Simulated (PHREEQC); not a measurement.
Part of a PHREEQC output (ion-association model, wateq4f.dat) (species under 1e-09 mol/kgw left out):

```
Initial solution 1.

-----------------------------Solution composition------------------------------

	Elements           Molality       Moles

	B                 2.000e-04   2.000e-04
	F                 7.950e-02   7.950e-02
	N(-3)             2.600e-02   2.600e-02
	S(6)              1.000e-02   1.000e-02
	Si                1.300e-02   1.300e-02

----------------------------Description of solution----------------------------

                                       pH  =   1.886      Charge balance
                                       pe  =   4.000
                        Activity of water  =   0.999
                 Ionic strength (mol/kgw)  =   5.835e-02
                       Mass of water (kg)  =   1.000e+00
                 Total alkalinity (eq/kg)  =  -7.350e-02
                       Temperature (°C)  =  25.00
                  Electrical balance (eq)  =   1.905e-11
 Percent error, 100*(Cat-|An|)/(Cat+|An|)  =   0.00
                               Iterations  =  15
                                  Total H  = 1.111431e+02
                                  Total O  = 5.554912e+01

----------------------------Distribution of species----------------------------

                                               Log       Log       Log    mole V
   Species          Molality    Activity  Molality  Activity     Gamma  cm³/mol

   H+              1.534e-02   1.300e-02    -1.814    -1.886    -0.072      0.00
   H2O             5.551e+01   9.988e-01     1.744    -0.001     0.000     18.07
B             2.000e-04
   BF4-            1.196e-04   9.437e-05    -3.922    -4.025    -0.103     (0)
   H3BO3           6.820e-05   6.912e-05    -4.166    -4.160     0.006     (0)
   BF3OH-          9.446e-06   7.455e-06    -5.025    -5.128    -0.103     (0)
   BF2(OH)2-       2.772e-06   2.188e-06    -5.557    -5.660    -0.103     (0)
   BF(OH)3-        8.326e-09   6.571e-09    -8.080    -8.182    -0.103     (0)
F             7.950e-02
   SiF6-2          1.233e-02   5.472e-03    -1.909    -2.262    -0.353     (0)
   HF              4.593e-03   4.655e-03    -2.338    -2.332     0.006     (0)
   F-              2.982e-04   2.388e-04    -3.526    -3.622    -0.096     (0)
   BF4-            1.196e-04   9.437e-05    -3.922    -4.025    -0.103     (0)
   H2F2            5.571e-05   5.647e-05    -4.254    -4.248     0.006     (0)
   BF3OH-          9.446e-06   7.455e-06    -5.025    -5.128    -0.103     (0)
   HF2-            5.325e-06   4.265e-06    -5.274    -5.370    -0.096     (0)
   BF2(OH)2-       2.772e-06   2.188e-06    -5.557    -5.660    -0.103     (0)
   BF(OH)3-        8.326e-09   6.571e-09    -8.080    -8.182    -0.103     (0)
N(-3)         2.600e-02
   NH4+            2.522e-02   2.049e-02    -1.598    -1.689    -0.090     (0)
   NH4SO4-         7.798e-04   6.365e-04    -3.108    -3.196    -0.088     (0)
S(6)          1.000e-02
   SO4-2           5.464e-03   2.412e-03    -2.263    -2.618    -0.355     (0)
   HSO4-           3.756e-03   3.048e-03    -2.425    -2.516    -0.091     (0)
   NH4SO4-         7.798e-04   6.365e-04    -3.108    -3.196    -0.088     (0)
Si            1.300e-02
   SiF6-2          1.233e-02   5.472e-03    -1.909    -2.262    -0.353     (0)
   H4SiO4          6.709e-04   6.799e-04    -3.173    -3.168     0.006     (0)

------------------------------Saturation indices-------------------------------

  Phase               SI** log IAP   log K(298 K,   1 atm)

  Chalcedony        0.38     -3.17   -3.55  SiO2
  Cristobalite      0.42     -3.17   -3.59  SiO2
  H2(g)           -11.77    -14.92   -3.15  H2
  H2O(g)           -1.51     -0.00    1.51  H2O
  NH3(g)          -10.82     -9.05    1.77  NH3
  O2(g)           -59.64    -62.54   -2.89  O2
  Quartz            0.81     -3.17   -3.98  SiO2
  Silicagel        -0.15     -3.17   -3.02  SiO2
  SiO2(a)          -0.45     -3.17   -2.71  SiO2

**For a gas, SI = log10(fugacity). Fugacity = pressure * phi / 1 atm.
  For ideal gases, phi = 1.
```

Question: What share of the N does its main species hold, and what mean charge does dissolved N carry?

Answer: NH4+ holds 97 % of the N; over all its species the charge per N is 0.94.

Precipitation was switched off in this run. The solution is supersaturated, for example in Quartz (slow to form), Chalcedony (slow to form), so a real one may precipitate; this is no full list. SiF6-2 is the database's only silicon fluoride. Real BF4- forms and hydrolyses slowly; the run takes it at equilibrium. Rows of some solids may be left out of the saturation table. The pe isn't typed and stays at its default of 4, so the indices of metals, sulfur and redox gases mean little.
